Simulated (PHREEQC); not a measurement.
PHREEQC input (ion-association model, wateq4f.dat):

```
SOLUTION 1
  temp 46
  units mol/kgw
  pH 7 charge
  Cl 0.273
  S(6) 0.00064
  Zn 0.00064
  Mg 0.13
END
```

Output (species under 1e-10 mol/kgw left out):

```
Initial solution 1.

-----------------------------Solution composition------------------------------

	Elements           Molality       Moles

	Cl                2.730e-01   2.730e-01
	Mg                1.300e-01   1.300e-01
	S(6)              6.400e-04   6.400e-04
	Zn                6.400e-04   6.400e-04

----------------------------Description of solution----------------------------

                                       pH  =   2.005      Charge balance
                                       pe  =   4.000
                        Activity of water  =   0.993
                 Ionic strength (mol/kgw)  =   4.033e-01
                       Mass of water (kg)  =   1.000e+00
                 Total alkalinity (eq/kg)  =  -1.300e-02
                       Temperature (°C)  =  46.00
                  Electrical balance (eq)  =   6.930e-11
 Percent error, 100*(Cat-|An|)/(Cat+|An|)  =   0.00
                               Iterations  =   9
                                  Total H  = 1.110254e+02
                                  Total O  = 5.550878e+01

----------------------------Distribution of species----------------------------

                                               Log       Log       Log    mole V
   Species          Molality    Activity  Molality  Activity     Gamma  cm³/mol

   H+              1.293e-02   9.891e-03    -1.889    -2.005    -0.116      0.00
   H2O             5.551e+01   9.929e-01     1.744    -0.003     0.000     18.20
Cl            2.730e-01
   Cl-             2.727e-01   1.770e-01    -0.564    -0.752    -0.188     (0)
   ZnCl+           1.847e-04   1.213e-04    -3.734    -3.916    -0.183     (0)
   ZnCl2           2.217e-05   2.432e-05    -4.654    -4.614     0.040     (0)
   ZnCl3-          8.277e-06   5.434e-06    -5.082    -5.265    -0.183     (0)
   ZnCl4-2         2.550e-06   5.632e-07    -5.594    -6.249    -0.656     (0)
Mg            1.300e-01
   Mg+2            1.296e-01   3.711e-02    -0.887    -1.431    -0.543     (0)
   MgSO4           4.161e-04   4.566e-04    -3.381    -3.340     0.040     (0)
   MgOH+           1.103e-10   7.952e-11    -9.957   -10.100    -0.142     (0)
S(6)          6.400e-04
   MgSO4           4.161e-04   4.566e-04    -3.381    -3.340     0.040     (0)
   SO4-2           1.488e-04   3.167e-05    -3.827    -4.499    -0.672     (0)
   HSO4-           7.428e-05   4.989e-05    -4.129    -4.302    -0.173     (0)
   ZnSO4           8.432e-07   9.252e-07    -6.074    -6.034     0.040     (0)
   Zn(SO4)2-2      7.560e-10   2.048e-10    -9.121    -9.689    -0.567     (0)
Zn            6.400e-04
   Zn+2            4.215e-04   1.072e-04    -3.375    -3.970    -0.595     (0)
   ZnCl+           1.847e-04   1.213e-04    -3.734    -3.916    -0.183     (0)
   ZnCl2           2.217e-05   2.432e-05    -4.654    -4.614     0.040     (0)
   ZnCl3-          8.277e-06   5.434e-06    -5.082    -5.265    -0.183     (0)
   ZnCl4-2         2.550e-06   5.632e-07    -5.594    -6.249    -0.656     (0)
   ZnSO4           8.432e-07   9.252e-07    -6.074    -6.034     0.040     (0)
   Zn(SO4)2-2      7.560e-10   2.048e-10    -9.121    -9.689    -0.567     (0)

------------------------------Saturation indices-------------------------------

  Phase               SI** log IAP   log K(319 K,   1 atm)

  Bianchite        -6.72     -8.49   -1.77  ZnSO4:6H2O
  Brucite         -12.96      2.57   15.53  Mg(OH)2
  Epsomite         -3.95     -5.95   -2.00  MgSO4:7H2O
  Goslarite        -6.69     -8.49   -1.80  ZnSO4:7H2O
  H2(g)           -12.01    -15.24   -3.23  H2
  H2O(g)           -1.01     -0.00    1.00  H2O
  O2(g)           -52.55    -55.57   -3.01  O2
  Zincite(c)      -10.05      0.04   10.09  ZnO
  Zincosite       -10.55     -8.47    2.08  ZnSO4
  Zn(OH)2-a       -12.42      0.03   12.45  Zn(OH)2
  Zn(OH)2-b       -11.72      0.03   11.75  Zn(OH)2
  Zn(OH)2-c       -12.17      0.03   12.20  Zn(OH)2
  Zn(OH)2-e       -11.47      0.03   11.50  Zn(OH)2
  Zn(OH)2-g       -11.68      0.03   11.71  Zn(OH)2
  Zn2(OH)2SO4     -15.94     -8.44    7.50  Zn2(OH)2SO4
  Zn2(OH)3Cl      -17.89     -2.69   15.20  Zn2(OH)3Cl
  Zn3O(SO4)2      -32.93    -16.90   16.03  ZnO:2ZnSO4
  Zn4(OH)6SO4     -36.77     -8.37   28.40  Zn4(OH)6SO4
  Zn5(OH)8Cl2     -43.84     -5.34   38.50  Zn5(OH)8Cl2
  ZnCl2           -11.66     -5.47    6.19  ZnCl2
  ZnMetal         -35.95    -11.97   23.98  Zn
  ZnO(a)          -11.27      0.04   11.31  ZnO
  ZnSO4:H2O        -7.39     -8.47   -1.08  ZnSO4:H2O

**For a gas, SI = log10(fugacity). Fugacity = pressure * phi / 1 atm.
  For ideal gases, phi = 1.
```

No solid was allowed to form. Species that the database lacks are ignored. Away from 25 °C the constants follow the database's enthalpies or fits; those with neither stay at their 25 °C values. Rows of some solids may be left out of the saturation table. The pe isn't typed and stays at its default of 4, so the indices of metals, sulfur and redox gases mean little. Solids whose constants lack an enthalpy keep their 25 °C log K in the table.
